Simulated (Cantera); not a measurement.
Standard-state values (1 bar) from the NASA 1993 polynomials, evaluated with Cantera. Values are per mole of reaction as written; species without (g) are pure solids or liquids, kept so even where they would boil at 1 bar. TiO: taken at fixed stoichiometry.

Problem. Between 300 and 1498 K, where is each reaction favourable under standard conditions?
- O(g) + TiO = TiO2
- 6 Ti4O7 = 8 Ti3O5 + O2(g)

Solution. 
- O(g) + TiO = TiO2: ΔG° is -608 kJ at 300 K and -428 kJ at 1498 K; it stays negative (K > 1). ΔH° is -662 kJ and ΔS° -156 J/K at 1498 K.
- 6 Ti4O7 = 8 Ti3O5 + O2(g): ΔG° is 740 kJ at 300 K and 465 kJ at 1498 K; it stays positive (K < 1). ΔH° is 823 kJ and ΔS° 239 J/K at 1498 K.
